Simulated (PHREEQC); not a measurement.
PHREEQC input (ion-association model, wateq4f.dat):

```
SOLUTION 1
  temp 20
  units mol/kgw
  pH 7 charge
  F 0.144055
  Cs 5.5e-05
  Si 0.023
  N(-3) 0.046
  Cl 0.0014
END
```

Output (species under 1e-12 mol/kgw left out):

```
Initial solution 1.

-----------------------------Solution composition------------------------------

	Elements           Molality       Moles

	Cl                1.400e-03   1.400e-03
	Cs                5.500e-05   5.500e-05
	F                 1.441e-01   1.441e-01
	N(-3)             4.600e-02   4.600e-02
	Si                2.300e-02   2.300e-02

----------------------------Description of solution----------------------------

                                       pH  =   2.602      Charge balance
                                       pe  =   4.000
                        Activity of water  =   0.999
                 Ionic strength (mol/kgw)  =   7.201e-02
                       Mass of water (kg)  =   1.000e+00
                 Total alkalinity (eq/kg)  =  -9.940e-02
                       Temperature (°C)  =  20.00
                  Electrical balance (eq)  =   5.551e-17
 Percent error, 100*(Cat-|An|)/(Cat+|An|)  =   0.00
                               Iterations  =  16
                                  Total H  = 1.112040e+02
                                  Total O  = 5.550630e+01

----------------------------Distribution of species----------------------------

                                               Log       Log       Log    mole V
   Species          Molality    Activity  Molality  Activity     Gamma  cm³/mol

   H+              2.974e-03   2.498e-03    -2.527    -2.602    -0.076      0.00
   OH-             3.447e-12   2.715e-12   -11.463   -11.566    -0.104     (0)
   H2O             5.551e+01   9.986e-01     1.744    -0.001     0.000     18.05
Cl            1.400e-03
   Cl-             1.400e-03   1.105e-03    -2.854    -2.957    -0.103     (0)
Cs            5.500e-05
   Cs+             5.500e-05   4.408e-05    -4.260    -4.356    -0.096     (0)
F             1.441e-01
   SiF6-2          2.298e-02   9.644e-03    -1.639    -2.016    -0.377     (0)
   HF              4.364e-03   4.437e-03    -2.360    -2.353     0.007     (0)
   F-              1.644e-03   1.295e-03    -2.784    -2.888    -0.104     (0)
   H2F2            6.030e-05   6.131e-05    -4.220    -4.212     0.007     (0)
   HF2-            2.685e-05   2.114e-05    -4.571    -4.675    -0.104     (0)
N(-3)         4.600e-02
   NH4+            4.600e-02   3.687e-02    -1.337    -1.433    -0.096     (0)
   NH3             5.873e-09   5.873e-09    -8.231    -8.231     0.000     (0)
Si            2.300e-02
   SiF6-2          2.298e-02   9.644e-03    -1.639    -2.016    -0.377     (0)
   H4SiO4          2.128e-05   2.163e-05    -4.672    -4.665     0.007     (0)
   H3SiO4-         1.345e-12   1.067e-12   -11.871   -11.972    -0.100     (0)

------------------------------Saturation indices-------------------------------

  Phase               SI** log IAP   log K(293 K,   1 atm)

  Chalcedony       -1.05     -4.66   -3.61  SiO2
  Cristobalite     -1.01     -4.66   -3.66  SiO2
  H2(g)           -13.20    -16.33   -3.13  H2
  H2O(g)           -1.64     -0.00    1.64  H2O
  NH3(g)          -10.10     -8.23    1.87  NH3
  O2(g)           -58.50    -61.36   -2.85  O2
  Quartz           -0.61     -4.66   -4.06  SiO2
  Silicagel        -1.59     -4.66   -3.07  SiO2
  SiO2(a)          -1.91     -4.66   -2.75  SiO2

**For a gas, SI = log10(fugacity). Fugacity = pressure * phi / 1 atm.
  For ideal gases, phi = 1.
```

This is a speciation only: nothing precipitates in the calculation. Complexes and solids missing from the database can't appear. SiF6-2 is the database's only silicon fluoride. Rows of some solids may be left out of the saturation table. The pe isn't typed and stays at its default of 4, so the indices of metals, sulfur and redox gases mean little.
